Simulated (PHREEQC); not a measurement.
Part of a PHREEQC output (ion-association model, phreeqc.dat) (species under 1e-09 mol/kgw left out):

```
Initial solution 1.

-----------------------------Solution composition------------------------------

	Elements           Molality       Moles

	B                 4.600e-04   4.600e-04
	Cl                2.800e-01   2.800e-01
	Cu(2)             1.400e-01   1.400e-01
	F                 1.840e-03   1.840e-03
	Na                1.840e-03   1.840e-03
	S(6)              9.200e-04   9.200e-04

----------------------------Description of solution----------------------------

                                       pH  =   3.011      Charge balance
                                       pe  =   4.000
    Specific Conductance (µS/cm,   5°C)  = 13730
                        Density (g/cm³)  =   1.01747
                               Volume (L)  =   1.00153
                        Activity of water  =   0.993
                 Ionic strength (mol/kgw)  =   4.017e-01
                       Mass of water (kg)  =   1.000e+00
                 Total alkalinity (eq/kg)  =  -1.840e-03
                       Temperature (°C)  =   5.00
                  Electrical balance (eq)  =  -2.035e-16
 Percent error, 100*(Cat-|An|)/(Cat+|An|)  =  -0.00
                               Iterations  =  14
                                  Total H  = 1.110155e+02
                                  Total O  = 5.551122e+01

----------------------------Distribution of species----------------------------

                                               Log       Log       Log    mole V
   Species          Molality    Activity  Molality  Activity     Gamma  cm³/mol

   H+              1.254e-03   9.741e-04    -2.902    -3.011    -0.110      0.00
   H2O             5.551e+01   9.929e-01     1.744    -0.003     0.000     18.02
B             4.600e-04
   H3BO3           4.340e-04   4.761e-04    -3.362    -3.322     0.040     37.15
   BF4-            1.328e-05   9.795e-06    -4.877    -5.009    -0.132     (0)
   BF2(OH)2-       6.710e-06   4.950e-06    -5.173    -5.305    -0.132     (0)
   BF3OH-          5.875e-06   4.333e-06    -5.231    -5.363    -0.132     (0)
   BF(OH)3-        1.129e-07   8.325e-08    -6.947    -7.080    -0.132     (0)
Cl            2.800e-01
   Cl-             2.701e-01   1.816e-01    -0.569    -0.741    -0.172     17.47
   CuCl+           9.067e-03   6.106e-03    -2.043    -2.214    -0.172      8.50
   CuCl2           4.306e-04   4.724e-04    -3.366    -3.326     0.040     -1.33
   CuCl3-          3.091e-07   2.082e-07    -6.510    -6.682    -0.172     (0)
Cu(2)         1.400e-01
   Cu+2            1.296e-01   3.569e-02    -0.887    -1.447    -0.560    -25.71
   CuCl+           9.067e-03   6.106e-03    -2.043    -2.214    -0.172      8.50
   CuSO4           5.209e-04   5.714e-04    -3.283    -3.243     0.040      9.62
   CuCl2           4.306e-04   4.724e-04    -3.366    -3.326     0.040     -1.33
   CuF+            3.977e-04   2.933e-04    -3.400    -3.533    -0.132     (0)
   CuOH+           5.401e-07   3.638e-07    -6.268    -6.439    -0.172     (0)
   CuCl3-          3.091e-07   2.082e-07    -6.510    -6.682    -0.172     (0)
   Cu2(OH)2+2      2.328e-08   6.891e-09    -7.633    -8.162    -0.529     (0)
F             1.840e-03
   F-              8.359e-04   5.498e-04    -3.078    -3.260    -0.182     -1.46
   HF              5.191e-04   5.694e-04    -3.285    -3.245     0.040     11.23
   CuF+            3.977e-04   2.933e-04    -3.400    -3.533    -0.132     (0)
   BF4-            1.328e-05   9.795e-06    -4.877    -5.009    -0.132     (0)
   BF2(OH)2-       6.710e-06   4.950e-06    -5.173    -5.305    -0.132     (0)
   BF3OH-          5.875e-06   4.333e-06    -5.231    -5.363    -0.132     (0)
   HF2-            1.323e-06   9.756e-07    -5.879    -6.011    -0.132     21.05
   NaF             3.868e-07   4.242e-07    -6.413    -6.372     0.040      6.22
   BF(OH)3-        1.129e-07   8.325e-08    -6.947    -7.080    -0.132     (0)
Na            1.840e-03
   Na+             1.839e-03   1.341e-03    -2.735    -2.873    -0.137     -2.04
   NaSO4-          7.503e-07   5.334e-07    -6.125    -6.273    -0.148     19.10
   NaF             3.868e-07   4.242e-07    -6.413    -6.372     0.040      6.22
S(6)          9.200e-04
   CuSO4           5.209e-04   5.714e-04    -3.283    -3.243     0.040      9.62
   SO4-2           3.905e-04   9.093e-05    -3.408    -4.041    -0.633     12.17
   HSO4-           7.847e-06   5.788e-06    -5.105    -5.237    -0.132     38.67
   NaSO4-          7.503e-07   5.334e-07    -6.125    -6.273    -0.148     19.10

------------------------------Saturation indices-------------------------------

  Phase               SI** log IAP   log K(278 K,   1 atm)

  H2(g)           -14.05    -17.08   -3.03  H2
  H2O(g)           -2.06     -0.00    2.06  H2O
  Halite           -5.17     -3.61    1.55  NaCl
  O2(g)           -62.43    -65.14   -2.71  O2

**For a gas, SI = log10(fugacity). Fugacity = pressure * phi / 1 atm.
  For ideal gases, phi = 1.
```

Task: What share of the S does its main species hold, and what mean charge does dissolved S carry?

Result: CuSO4 holds 57 % of the S; over all its species the charge per S is -0.86.

This is a speciation only: nothing precipitates in the calculation. At this temperature some constants are extrapolated from 25 °C, and those without enthalpy data are left unchanged. Real BF4- forms and hydrolyses slowly; the run takes it at equilibrium. Rows of some solids may be left out of the saturation table. The pe isn't typed and stays at its default of 4, so the indices of metals, sulfur and redox gases mean little. Solids whose constants lack an enthalpy keep their 25 °C log K in the table.
